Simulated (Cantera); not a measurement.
A perfectly stirred reactor is fed with C₂H₆ : O₂ : N₂ = 1 : 4.12 : 15.5 (molar parts), equivalence ratio 0.85, at 0.550 bar; it is adiabatic with a 800 K inlet, and is followed from long to short residence time, starting on the burning branch (τ in s: 0.19, 0.063, 0.02, 0.0067, 0.0022, 0.00071, 0.00023, 7.6e-05, 2.5e-05).

Computed with Cantera and GRI-Mech 3.0 (53 species, 325 reactions).

Question: Predict: blow-out, bracketed by the residence times tried; x(C₂H₆) at τ = 0.190 s; x(O₂) at τ = 0.190 s; x(H₂O) at τ = 0.190 s; x(C₂H₂) at τ = 0.190 s; x(NO) at τ = 0.190 s; x(C₂H₆) at τ = 2.20 ms; x(O₂) at τ = 2.20 ms; x(H₂O) at τ = 2.20 ms; x(C₂H₂) at τ = 2.20 ms; x(NO) at τ = 2.20 ms.

Answer: 
```json
{
  "blow_out_bracketed_by_the_residence_times_tried": "burning at 76.0 µs, out at 25.0 µs",
  "x(C₂H₆) at τ = 0.190 s": "7.82e-8",
  "x(O₂) at τ = 0.190 s": "0.0314",
  "x(H₂O) at τ = 0.190 s": "0.133",
  "x(C₂H₂) at τ = 0.190 s": "1.30e-7",
  "x(NO) at τ = 0.190 s": "0.00510",
  "x(C₂H₆) at τ = 2.20 ms": "5.76e-6",
  "x(O₂) at τ = 2.20 ms": "0.0400",
  "x(H₂O) at τ = 2.20 ms": "0.122",
  "x(C₂H₂) at τ = 2.20 ms": "2.41e-6",
  "x(NO) at τ = 2.20 ms": "0.000273"
}
```
